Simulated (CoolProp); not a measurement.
A single-stage vapour-compression cycle with the fluid: evaporating at 320.15 K (dew point), condensing at 362.15 K (bubble point), superheat 10 K, subcooling 8 K, compressor efficiency 0.6, no pressure losses. The same conditions are run with several fluids, on thermodynamics alone (safety and materials aside).

Computed with CoolProp (reference Helmholtz-energy equation of state of each fluid (R123: Younglove 1994; cyclopropane: Polt 1992; isobutene: Lemmon 2005; sulfur dioxide: Gao 2016; ammonia: Gao 2020; CF3OCH3 (HFE-143m): Akasaka 2012)). The equations of Platzer and Polt are older, rougher fits.

```tsv
fluid	cooling COP	pressure ratio	discharge temperature (K)	refrigerating effect (kJ/kg)	volumetric capacity (kJ/m³)
R123	4.06	3.15	381.1	133	1520
cyclopropane	3.72	2.38	392.4	296	6840
isobutene	3.85	2.61	378.9	262	3440
sulfur dioxide	3.90	2.85	446.3	290	5780
ammonia	3.72	2.67	444.1	922	12600
CF3OCH3 (HFE-143m)	3.41	2.56	381.1	112	5310
```
